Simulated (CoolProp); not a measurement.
A single-stage vapour-compression cycle with the fluid: evaporating at 211.15 K (dew point), condensing at 272.15 K (bubble point), superheat 5 K, subcooling 0 K, compressor efficiency 0.7, no pressure losses. The same conditions are run with several fluids, on thermodynamics alone (safety and materials aside).

The numbers come from the reference Helmholtz-energy equation of state of each fluid (R410A: Lemmon 2003; R152A: Outcalt 1996; ethane: Bücker 2006; R507A: Lemmon 2003; R1234yf: Lemmon 2022; R134a: Tillner-Roth 1994) in CoolProp. Blends and air are pseudo-pure fits.

| fluid | cooling COP | pressure ratio | discharge temperature (K) | refrigerating effect (kJ/kg) | volumetric capacity (kJ/m³) |
|---|---|---|---|---|---|
| R410A | ___ | ___ | 360.1 | 199 | 472 |
| R152A | 1.91 | 19.3 | ___ | 267 | ___ |
| ethane | ___ | 6.66 | ___ | 281 | 1770 |
| R507A | 1.78 | 13.3 | 316.4 | 132 | 339 |
| R1234yf | 1.81 | ___ | 306.6 | 126 | 151 |
| R134a | 1.87 | 20.2 | 331.7 | 165 | 132 |

Problem. Some entries are withheld; supply them.

Solution. 
- R410A, cooling COP: 1.82
- R410A, pressure ratio: 13.6
- R152A, discharge temperature (K): 359.6
- R152A, volumetric capacity (kJ/m³): 131
- ethane, cooling COP: 1.62
- ethane, discharge temperature (K): 335.4
- R1234yf, pressure ratio: 16.4
